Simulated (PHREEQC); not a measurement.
0.2 mol of Celestite (SrSO4) is brought to equilibrium with 1 kg of water, at 85 °C and several pressures. Oxygen alone is held at its pressure in air (log pO2 = -0.68). CO2 from the air is kept out. Only these solids could form: Celestite.

Computed with PHREEQC (ion-association model, phreeqc.dat).

Q: Predict dissolved Sr (mol/kgw), dissolved S (mol/kgw) at P (atm) = 1, 200, 400.

A: 
```tsv
P (atm)	dissolved Sr (mol/kgw)	dissolved S (mol/kgw)
1	0.000398	0.000398
200	0.000476	0.000476
400	0.000563	0.000563
```

Away from 25 °C the constants follow the database's enthalpies or fits; those with neither stay at their 25 °C values.
